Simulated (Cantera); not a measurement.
What does this Cantera script print?

```python
import numpy as np
import cantera as ct

gas_names = """
    C CCL CCL2 CCL3 CCL4 CH CHCL CHCL3 CH2 CH2CL2 CH3 CH3CL CH4 C2 C2CL2 C2CL4 C2CL6 C2H C2HCL
    C2H2,acetylene C2H2,vinylidene C2H3,vinyl C2H4 C2H5 C2H6 C3 C3H3,propargyl C3H4,allene C3H4,propyne
    C3H4,cyclo- C3H5,allyl C3H6,propylene C3H6,cyclo- C3H7,n-propyl C3H7,i-propyl C3H8 C4 C4H2
    C4H4,1,3-cyclo- C4H6,butadiene C4H6,2-butyne C4H6,cyclo- C4H8,1-butene C4H8,cis2-buten
    C4H8,tr2-butene C4H8,isobutene C4H8,cyclo- C4H9,n-butyl C4H9,i-butyl C4H9,s-butyl C4H9,t-butyl
    C4H10,isobutane C4H10,n-butane C5 C5H6,1,3cyclo- C5H8,cyclo- C5H10,1-pentene C5H10,cyclo-
    C5H11,pentyl C5H11,t-pentyl C5H12,n-pentane C5H12,i-pentane CH3C(CH3)2CH3 C6H2 C6H5,phenyl C6H6
    C6H10,cyclo- C6H12,1-hexene C6H12,cyclo- C6H13,n-hexyl C7H7,benzyl C7H8 C7H14,1-heptene
    C7H15,n-heptyl C7H16,n-heptane C8H8,styrene C8H10,ethylbenz C8H16,1-octene C8H17,n-octyl
    C8H18,isooctane C8H18,n-octane C9H19,n-nonyl C10H8,naphthale C10H21,n-decyl C12H9,o-bipheny
    C12H10,bipheny CL CL2 H HCL H2 Si SiC SiC2 SiC4H12 SiCL SiCL2 SiCL3 SiCL4 SiH SiHCL3 SiH2 SiH2CL2
    SiH3 SiH3CL SiH4 Si2 Si2C Si3
""".split()
cond_names = """
    C(gr) C6H6(L) C7H8(L) C8H18(L),n-octa Si(cr) Si(L) SiC(b)
""".split()


def load(file, names, dense=False):
    # The tables refer to 1 bar. Condensed volumes are neglected.
    table = {s.name: s for s in ct.Species.list_from_file(file)}
    out = []
    for n in names:
        d = dict(table[n].input_data)
        d["thermo"] = dict(d["thermo"], **{"reference-pressure": 1e5})
        if dense:
            d["equation-of-state"] = {"model": "constant-volume", "density": "1e6 g/cm^3"}
        out.append(ct.Species.from_dict(d))
    return out


gas = ct.Solution(thermo="ideal-gas", species=load("nasa_gas.yaml", gas_names))
cond = {s.name: ct.Solution(thermo="fixed-stoichiometry", species=[s], name=s.name)
        for s in load("nasa_condensed.yaml", cond_names, dense=True)}
atoms = {
    '(CH3)2SiCl2': {'C': 2, 'H': 6, 'Si': 1, 'CL': 2},
    'H2': {'H': 2},
}
top_T = {'C(gr)': 4500, 'SiC(b)': 3050}  # K; cautious upper limits of use, not melting points


def equilibrate(T, P, feed):
    n = {}
    for name, mol in feed.items():
        for a, k in atoms[name].items():
            n[a] = n.get(a, 0.0) + k * mol
    gas.TPX = T, P, n
    mass = sum(n.values()) * gas.mean_molecular_weight
    gas.equilibrate("TP")
    valid = [c for c in cond.values() if c.min_temp <= T <= top_T.get(c.name, c.max_temp)]
    mix = ct.Mixture([(gas, mass / gas.mean_molecular_weight)] + [(c, 0.0) for c in valid])
    mix.T, mix.P = T, P
    mix.equilibrate("TP", solver="vcs", rtol=1e-11, max_steps=5000)
    return mix


results = []
feed = {'(CH3)2SiCl2': 1, 'H2': 40}  # mol
T = 1175  # K
P = 250  # Pa
mix = equilibrate(T, P, feed)
results.append((T, P, feed, dict(zip(mix.species_names, mix.species_moles))))
x = sorted(zip(gas.X, gas.species_names), reverse=True)
print(f"T = {T:g} K  P = {P:g} Pa  gas = {mix.phase_moles(0):.4g} mol")
print("   x: " + "  ".join(f"{s} {v:.3e}" for v, s in x if v > 1e-06))
print("   condensed (mol): " + ("  ".join(f"{mix.phase(i).name} {mix.phase_moles(i):.4g}"
      for i in range(1, mix.n_phases) if mix.phase_moles(i) > 1e-12) or "none"))
```

It prints:

```
T = 1175 K  P = 250 Pa  gas = 44 mol
   x: H2 9.545e-01  HCL 4.544e-02  CH4 4.362e-05  SiCL2 7.117e-06  H 2.395e-06
   condensed (mol): C(gr) 0.9984  SiC(b) 0.9996
```

Equilibrium computed with Cantera from the NASA thermochemical tables; the gas is ideal and each condensed phase is pure. The feed counts by its element totals alone.
